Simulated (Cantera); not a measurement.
A closed system holds: 1 mol acetone, 0.21 mol H2O, 6 mol H2, held at 750 K and 3.45 Torr.

Method: chemical equilibrium by Gibbs-energy minimisation in Cantera with the NASA 1993 tables (ideal gas, pure condensed phases). The feed counts by its element totals alone. Kinetics and transport are ignored.

```
species           before    after
----------------  ------  -------
H2                 0.879    0.811
CO                0.0705    0.112
H                  <1e-9   0.0748
CO2               0.0127    <1e-9
H2O               0.0259  2.38e-8
CH4               0.0114  7.96e-7
C2H2 (acetylene)   <1e-9  0.00208
C(graphite), mol    2.06     1.74
```
Gas species are given as mole fractions.

Question: Which change was made?
A. acetone replaced by C3H8
B. temperature from 750 K to 1375 K
C. pressure from 3.45 Torr to 75.0 Torr
D. temperature from 750 K to 2200 K

Answer: D, temperature from 750 K to 2200 K
